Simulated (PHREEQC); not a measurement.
Predominance of As at 25 °C: total As 2e-05 mol/kgw, P 0.0013, in an inert sodium salt; pH is set by adding NaOH or an inert acid, and the ionic strength runs from 0.0050 to 0.15 mol/kgw over the map. No CO2 enters from the air. The second axis is pe, inside the stability field of water, with full redox equilibrium. Only these solids could form: Arsenolite, As_native.  Each point names the form that holds most of the As.

All values are PHREEQC results (ion-association model, wateq4f.dat), not measurements.

Problem. At pe = 3.5, how does the predominant form change with pH (grid from 1 to 13, step 1)?

Solution. H3AsO3 (aq) at pH 1 to 4; H2AsO4- at pH 5 to 7; HAsO4-2 at pH 8 to 11; AsO4-3 at pH 12 to 13.

Problem. At pe = 11, how does the predominant form change with pH (grid from 1 to 9, step 1)?

Solution. H3AsO4 (aq) at pH 1 to 2; H2AsO4- at pH 3 to 7; HAsO4-2 at pH 8 to 9.

Phases and species missing from the database can't appear, and slow reactions may keep a real system off this map. H3PO4, which wateq4f.dat lacks, is added to it with the constant of phreeqc.dat.
